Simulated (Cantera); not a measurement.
**Reactions in the system Fe-N-O**

Standard-state values (1 bar) from the NASA 1993 polynomials, evaluated with Cantera. Values are per mole of reaction as written; species without (g) are pure solids or liquids, kept so even where they would boil at 1 bar.

N2(g) + Fe3O4 = 2 NO2(g) + 3 Fe

```json
[
 {"T (K)": "648", "ΔH° (kJ)": "1172.4", "ΔS° (J/K)": "191.6", "ΔG° (kJ)": "1048.3", "log10 K": "-84.50", "condensed phases": "Fe3O4(s), Fe(α)"},
 {"T (K)": "848", "ΔH° (kJ)": "1160.1", "ΔS° (J/K)": "174.8", "ΔG° (kJ)": "1011.8", "log10 K": "-62.32", "condensed phases": "Fe3O4(s), Fe(α)"},
 {"T (K)": "1048", "ΔH° (kJ)": "1162.0", "ΔS° (J/K)": "176.4", "ΔG° (kJ)": "977.2", "log10 K": "-48.70", "condensed phases": "Fe3O4(s), Fe(α)"},
 {"T (K)": "1248", "ΔH° (kJ)": "1165.3", "ΔS° (J/K)": "179.4", "ΔG° (kJ)": "941.4", "log10 K": "-39.40", "condensed phases": "Fe3O4(s), Fe(γ)"},
 {"T (K)": "1448", "ΔH° (kJ)": "1161.5", "ΔS° (J/K)": "176.6", "ΔG° (kJ)": "905.8", "log10 K": "-32.67", "condensed phases": "Fe3O4(s), Fe(γ)"},
 {"T (K)": "1648", "ΔH° (kJ)": "1159.0", "ΔS° (J/K)": "175.0", "ΔG° (kJ)": "870.7", "log10 K": "-27.60", "condensed phases": "Fe3O4(s), Fe(γ)"}
]
```

3 N2(g) + 4 Fe2O3 = 6 NO2(g) + 8 Fe

| T (K) | ΔH° (kJ) | ΔS° (J/K) | ΔG° (kJ) | log10 K | condensed phases |
|---|---|---|---|---|---|
| 648 | 3468.4 | 652.8 | 3045.4 | -245.48 | Fe2O3(s), Fe(α) |
| 848 | 3440.9 | 615.8 | 2918.7 | -179.78 | Fe2O3(s), Fe(α) |
| 1048 | 3438.8 | 612.2 | 2797.2 | -139.41 | Fe2O3(s), Fe(α) |
| 1248 | 3443.4 | 616.7 | 2673.8 | -111.91 | Fe2O3(s), Fe(γ) |
| 1448 | 3431.7 | 608.0 | 2551.4 | -92.04 | Fe2O3(s), Fe(γ) |
| 1648 | 3423.6 | 602.7 | 2430.4 | -77.03 | Fe2O3(s), Fe(γ) |

2 Fe3O4 + NO2(g) = 3 Fe2O3 + NO(g)

| T (K) | ΔH° (kJ) | ΔS° (J/K) | ΔG° (kJ) | log10 K |
|---|---|---|---|---|
| 648 | -181.7 | -62.0 | -141.4 | 11.40 |
| 848 | -185.8 | -67.9 | -128.2 | 7.90 |
| 1048 | -180.4 | -62.3 | -115.2 | 5.74 |
| 1248 | -177.5 | -59.7 | -103.0 | 4.31 |
| 1448 | -176.5 | -58.9 | -91.2 | 3.29 |
| 1648 | -175.6 | -58.3 | -79.4 | 2.52 |
